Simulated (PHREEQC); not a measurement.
PHREEQC input (ion-association model, phreeqc.dat):

```
SOLUTION 1
  temp 35
  units mmol/kgw
  pH 7 charge
  Br 25
  Cl 8.64
  Fe(3) 2.8
  Mg 0.12
END
```

Output (species under 1e-12 mol/kgw left out):

```
Initial solution 1.

-----------------------------Solution composition------------------------------

	Elements           Molality       Moles

	Br                2.500e-02   2.500e-02
	Cl                8.640e-03   8.640e-03
	Fe(3)             2.800e-03   2.800e-03
	Mg                1.200e-04   1.200e-04

----------------------------Description of solution----------------------------

                                       pH  =   1.657      Charge balance
                                       pe  =   4.000
    Specific Conductance (µS/cm,  35°C)  = 12486
                        Density (g/cm³)  =   0.99574
                               Volume (L)  =   1.00679
                        Activity of water  =   0.999
                 Ionic strength (mol/kgw)  =   4.019e-02
                       Mass of water (kg)  =   1.000e+00
                 Total alkalinity (eq/kg)  =  -3.060e-02
                       Temperature (°C)  =  35.00
                  Electrical balance (eq)  =   6.235e-15
 Percent error, 100*(Cat-|An|)/(Cat+|An|)  =   0.00
                               Iterations  =  13
                                  Total H  = 1.110386e+02
                                  Total O  = 5.550681e+01

----------------------------Distribution of species----------------------------

                                               Log       Log       Log    mole V
   Species          Molality    Activity  Molality  Activity     Gamma  cm³/mol

   H+              2.559e-02   2.202e-02    -1.592    -1.657    -0.065      0.00
   OH-             1.152e-12   9.486e-13   -11.938   -12.023    -0.085     -3.63
   H2O             5.551e+01   9.989e-01     1.744    -0.000     0.000     18.12
Br            2.500e-02
   Br-             2.500e-02   2.047e-02    -1.602    -1.689    -0.087     25.07
Cl            8.640e-03
   Cl-             8.343e-03   6.888e-03    -2.079    -2.162    -0.083     18.43
   FeCl+2          2.892e-04   1.407e-04    -3.539    -3.852    -0.313     (0)
   FeCl2+          3.815e-06   3.186e-06    -5.419    -5.497    -0.078     (0)
   FeCl3           2.174e-09   2.195e-09    -8.663    -8.659     0.004     (0)
Fe(3)         2.800e-03
   Fe+3            1.924e-03   4.978e-04    -2.716    -3.303    -0.587     (0)
   FeOH+2          5.297e-04   2.577e-04    -3.276    -3.589    -0.313     (0)
   FeCl+2          2.892e-04   1.407e-04    -3.539    -3.852    -0.313     (0)
   Fe2(OH)2+4      2.322e-05   1.199e-06    -4.634    -5.921    -1.287     (0)
   Fe(OH)2+        6.667e-06   5.588e-06    -5.176    -5.253    -0.077     (0)
   FeCl2+          3.815e-06   3.186e-06    -5.419    -5.497    -0.078     (0)
   Fe3(OH)4+5      5.881e-08   5.731e-10    -7.231    -9.242    -2.011     (0)
   FeCl3           2.174e-09   2.195e-09    -8.663    -8.659     0.004     (0)
   Fe(OH)3         4.933e-11   4.979e-11   -10.307   -10.303     0.004     (0)
Mg            1.200e-04
   Mg+2            1.200e-04   6.053e-05    -3.921    -4.218    -0.297    -21.69

------------------------------Saturation indices-------------------------------

  Phase               SI** log IAP   log K(308 K,   1 atm)

  Fe(OH)3(a)       -3.22      1.67    4.89  Fe(OH)3
  Goethite          3.01      1.67   -1.34  FeOOH
  H2(g)           -11.39    -14.51   -3.12  H2
  H2O(g)           -1.26     -0.00    1.26  H2O
  Hematite          8.08      3.34   -4.74  Fe2O3
  O2(g)           -57.29    -60.25   -2.96  O2

**For a gas, SI = log10(fugacity). Fugacity = pressure * phi / 1 atm.
  For ideal gases, phi = 1.
```

Precipitation was switched off in this run. The solution is supersaturated, for example in Hematite (slow to form), Goethite (slow to form), so a real one may precipitate; this is no full list. Complexes and solids missing from the database can't appear. Rows of some solids may be left out of the saturation table. The pe isn't typed and stays at its default of 4, so the indices of metals, sulfur and redox gases mean little. The printed conductance leaves out ions that have no diffusion coefficient in the database. Solids whose constants lack an enthalpy keep their 25 °C log K in the table.
